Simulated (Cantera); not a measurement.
## Dilute partial oxidation

An isothermal, constant-pressure homogeneous reactor starts with C₂H₆ : O₂ : N₂ = 0.0022 : 0.0023 : 1 (molar parts), equivalence ratio 3.3, at 1375 K and 8.10 bar.

Model: GRI-Mech 3.0 (53 species, 325 reactions), integrated in Cantera.

```tsv
t (s)	x C₂H₆	x O₂	x H₂	x CO	x C₂H₄
0.000200	0.00150	0.00220	0.000540	2.14e-5	0.000599
0.000693	0.000205	0.00163	0.00192	0.000495	0.00123
0.00240	1.40e-5	0.000696	0.00265	0.00153	0.000488
0.00833	5.82e-6	0.000298	0.00283	0.00193	0.000184
0.0289	2.26e-6	0.000116	0.00287	0.00209	6.81e-5
0.100	6.74e-7	3.67e-5	0.00287	0.00215	3.02e-5
0.347	1.84e-7	8.22e-6	0.00287	0.00216	2.14e-5
1.20	9.96e-8	4.74e-7	0.00290	0.00214	2.05e-5
4.16	8.79e-8	6.87e-11	0.00300	0.00208	2.11e-5
14.4	7.09e-8	<1e-12	0.00321	0.00198	2.25e-5
50.0	4.91e-8	<1e-12	0.00347	0.00201	2.38e-5
```
x: mole fraction; the columns are a selection and need not sum to one.

Equilibrium at this temperature and pressure: C₂H₆ <1e-12, O₂ <1e-12, H₂ 0.00638, CO 0.00430, C₂H₄ <1e-12 (gas phase only).
